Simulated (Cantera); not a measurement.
An isothermal, constant-pressure homogeneous reactor starts with C2H4 : O2 : N2 = 0.002 : 0.019 : 1 (molar parts), equivalence ratio 0.32, at 1450 K and 1.97 atm. Integrator tolerance rtol = 1e-08.

Detailed kinetics in Cantera: GRI-Mech 3.0 (53 species, 325 reactions). GRI-Mech 3.0 was tuned for natural gas; its chemistry of ethylene as a main component is partial and can be far from experiment.

What does this change do: temperature 1450 to 1425 K?


```json
[
 {"quantity": "x(C2H4) at 2.00 s", "before": "<1e-12 (gas-phase equilibrium <1e-12)", "after": "<1e-12 (gas-phase equilibrium <1e-12)"},
 {"quantity": "x(O2) at 2.00 s", "before": "0.0127 (gas-phase equilibrium 0.0126)", "after": "0.0127 (gas-phase equilibrium 0.0126)"},
 {"quantity": "x(N2O) at 2.00 s", "before": "2.57e-8 (gas-phase equilibrium 2.56e-8)", "after": "2.27e-8 (gas-phase equilibrium 2.26e-8)"},
 {"quantity": "x(NO) at 2.00 s", "before": "1.53e-6 (gas-phase equilibrium 0.000261)", "after": "1.22e-6 (gas-phase equilibrium 0.000228)"},
 {"quantity": "x(CH2) at 2.00 s", "before": "<1e-12 (gas-phase equilibrium <1e-12)", "after": "<1e-12 (gas-phase equilibrium <1e-12)"}
]
```

What does this change do: temperature 1450 to 1273 K?


```csv
quantity,before,after
x(C2H4) at 2.00 s,<1e-12 (gas-phase equilibrium <1e-12),<1e-12 (gas-phase equilibrium <1e-12)
x(O2) at 2.00 s,0.0127 (gas-phase equilibrium 0.0126),0.0127 (gas-phase equilibrium 0.0127)
x(N2O) at 2.00 s,2.57e-8 (gas-phase equilibrium 2.56e-8),3.57e-8 (gas-phase equilibrium 9.66e-9)
x(NO) at 2.00 s,1.53e-6 (gas-phase equilibrium 0.000261),2.05e-7 (gas-phase equilibrium 9.11e-5)
x(CH2) at 2.00 s,<1e-12 (gas-phase equilibrium <1e-12),<1e-12 (gas-phase equilibrium <1e-12)
```
